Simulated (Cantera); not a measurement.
A closed system holds: 1 mol SiH2Cl2, a varied amount of C2H2, 920 mol H2, held at 1.00 Torr.

Points: T (K) = 1825, 1850, 1875, 1900, 1925, 1950, 1975, 2000, 2025, 2050; n(C2H2) (mol) = 0.015, 0.022, 0.032, 0.045, 0.065, 0.093, 0.13, 0.19, 0.27, 0.39, 0.56.

Cantera's Mixture.equilibrate('TP', solver="vcs", rtol=1e-11, max_steps=5000) on the NASA tables stopped like this:

```
ERROR: FAILURE its = 5001!

*******************************************************************************
CanteraError thrown by MultiPhase::equilibrate:
VCS solver failed. Return code: -1
*******************************************************************************
```

**Question.** What got this run through?

**Answer.** Several could match; the one computed here: The failure is numerical, not chemical. The same input converged with solver="gibbs", rtol=1e-10, max_steps=50000, and the result passed a check of the equilibrium conditions:
```
   1825      0.015  SiC(b)
   1825      0.022  SiC(b)
   1825      0.032  SiC(b)
   1825      0.045  SiC(b)
   1825      0.065  SiC(b)
   1825      0.093  SiC(b)
   1825       0.13  SiC(b)
   1825       0.19  SiC(b)
   1825       0.27  SiC(b)
   1825       0.39  SiC(b)
   1825       0.56  SiC(b)
   1850      0.015  SiC(b)
   1850      0.022  SiC(b)
   1850      0.032  SiC(b)
   1850      0.045  SiC(b)
   1850      0.065  SiC(b)
   1850      0.093  SiC(b)
   1850       0.13  SiC(b)
   1850       0.19  SiC(b)
   1850       0.27  SiC(b)
   1850       0.39  SiC(b)
   1850       0.56  SiC(b)
   1875      0.015  gas only
   1875      0.022  gas only
   1875      0.032  SiC(b)
   1875      0.045  SiC(b)
   1875      0.065  SiC(b)
   1875      0.093  SiC(b)
   1875       0.13  SiC(b)
   1875       0.19  SiC(b)
   1875       0.27  SiC(b)
   1875       0.39  SiC(b)
   1875       0.56  SiC(b)
   1900      0.015  gas only
   1900      0.022  gas only
   1900      0.032  gas only
   1900      0.045  gas only
   1900      0.065  SiC(b)
   1900      0.093  SiC(b)
   1900       0.13  SiC(b)
   1900       0.19  SiC(b)
   1900       0.27  SiC(b)
   1900       0.39  SiC(b)
   1900       0.56  SiC(b)
   1925      0.015  gas only
   1925      0.022  gas only
   1925      0.032  gas only
   1925      0.045  gas only
   1925      0.065  gas only
   1925      0.093  gas only
   1925       0.13  gas only
   1925       0.19  SiC(b)
   1925       0.27  SiC(b)
   1925       0.39  SiC(b)
   1925       0.56  SiC(b)
   1950      0.015  gas only
   1950      0.022  gas only
   1950      0.032  gas only
   1950      0.045  gas only
   1950      0.065  gas only
   1950      0.093  gas only
   1950       0.13  gas only
   1950       0.19  gas only
   1950       0.27  gas only
   1950       0.39  SiC(b)
   1950       0.56  SiC(b)
   1975      0.015  gas only
   1975      0.022  gas only
   1975      0.032  gas only
   1975      0.045  gas only
   1975      0.065  gas only
   1975      0.093  gas only
   1975       0.13  gas only
   1975       0.19  gas only
   1975       0.27  gas only
   1975       0.39  gas only
   1975       0.56  gas only
   2000      0.015  gas only
   2000      0.022  gas only
   2000      0.032  gas only
   2000      0.045  gas only
   2000      0.065  gas only
   2000      0.093  gas only
   2000       0.13  gas only
   2000       0.19  gas only
   2000       0.27  gas only
   2000       0.39  gas only
   2000       0.56  gas only
   2025      0.015  gas only
   2025      0.022  gas only
   2025      0.032  gas only
   2025      0.045  gas only
   2025      0.065  gas only
   2025      0.093  gas only
   2025       0.13  gas only
   2025       0.19  gas only
   2025       0.27  gas only
   2025       0.39  gas only
   2025       0.56  gas only
   2050      0.015  gas only
   2050      0.022  gas only
   2050      0.032  gas only
   2050      0.045  gas only
   2050      0.065  gas only
   2050      0.093  gas only
   2050       0.13  gas only
   2050       0.19  gas only
   2050       0.27  gas only
   2050       0.39  gas only
   2050       0.56  gas only
```

The gas is ideal and each condensed phase is pure. The tables' values for SiCl3 are old estimates.
